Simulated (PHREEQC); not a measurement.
Part of a PHREEQC output (ion-association model, wateq4f.dat) (species under 1e-09 mol/kgw left out):

```
Initial solution 1.

-----------------------------Solution composition------------------------------

	Elements           Molality       Moles

	Cl                2.600e-01   2.600e-01
	K                 2.600e-01   2.600e-01
	Ni                1.500e-03   1.500e-03
	S(6)              1.500e-03   1.500e-03

----------------------------Description of solution----------------------------

                                       pH  =   6.609      Charge balance
                                       pe  =   4.000
                        Activity of water  =   0.991
                 Ionic strength (mol/kgw)  =   2.643e-01
                       Mass of water (kg)  =   1.000e+00
                 Total alkalinity (eq/kg)  =   1.978e-18
                       Temperature (°C)  =  25.00
                  Electrical balance (eq)  =  -3.114e-13
 Percent error, 100*(Cat-|An|)/(Cat+|An|)  =  -0.00
                               Iterations  =   4
                                  Total H  = 1.110124e+02
                                  Total O  = 5.551222e+01

----------------------------Distribution of species----------------------------

                                               Log       Log       Log    mole V
   Species          Molality    Activity  Molality  Activity     Gamma  cm³/mol

   H+              3.125e-07   2.459e-07    -6.505    -6.609    -0.104      0.00
   OH-             5.897e-08   4.035e-08    -7.229    -7.394    -0.165     (0)
   H2O             5.551e+01   9.911e-01     1.744    -0.004     0.000     18.07
Cl            2.600e-01
   Cl-             2.596e-01   1.793e-01    -0.586    -0.747    -0.161     (0)
   NiCl+           2.116e-04   1.559e-04    -3.674    -3.807    -0.133     (0)
   NiCl2           9.546e-05   1.015e-04    -4.020    -3.994     0.026     (0)
K             2.600e-01
   K+              2.595e-01   1.792e-01    -0.586    -0.747    -0.161     (0)
   KSO4-           4.637e-04   3.382e-04    -3.334    -3.471    -0.137     (0)
Ni            1.500e-03
   Ni+2            1.176e-03   3.462e-04    -2.930    -3.461    -0.531     (0)
   NiCl+           2.116e-04   1.559e-04    -3.674    -3.807    -0.133     (0)
   NiCl2           9.546e-05   1.015e-04    -4.020    -3.994     0.026     (0)
   NiSO4           1.706e-05   1.813e-05    -4.768    -4.742     0.026     (0)
   NiOH+           2.615e-07   1.926e-07    -6.583    -6.715    -0.133     (0)
S(6)          1.500e-03
   SO4-2           1.019e-03   2.686e-04    -2.992    -3.571    -0.579     (0)
   KSO4-           4.637e-04   3.382e-04    -3.334    -3.471    -0.137     (0)
   NiSO4           1.706e-05   1.813e-05    -4.768    -4.742     0.026     (0)
   HSO4-           9.048e-09   6.420e-09    -8.043    -8.192    -0.149     (0)

------------------------------Saturation indices-------------------------------

  Phase               SI** log IAP   log K(298 K,   1 atm)

  Bunsenite        -2.70      9.75   12.45  NiO
  H2(g)           -21.22    -24.37   -3.15  H2
  H2O(g)           -1.51     -0.00    1.51  H2O
  Morenosite       -4.70     -7.06   -2.36  NiSO4:7H2O
  Ni(OH)2          -1.05      9.75   10.80  Ni(OH)2
  Ni4(OH)6SO4      -9.78     22.22   32.00  Ni4(OH)6SO4
  O2(g)           -40.76    -43.65   -2.89  O2
  Retgersite       -5.01     -7.05   -2.04  NiSO4:6H2O

**For a gas, SI = log10(fugacity). Fugacity = pressure * phi / 1 atm.
  For ideal gases, phi = 1.
```

Task: What share of the Ni does its main species hold, and what mean charge does dissolved Ni carry?

Result: Ni+2 holds 78 % of the Ni; over all its species the charge per Ni is 1.71.

This is a speciation only: nothing precipitates in the calculation. Rows of some solids may be left out of the saturation table. The pe isn't typed and stays at its default of 4, so the indices of metals, sulfur and redox gases mean little.
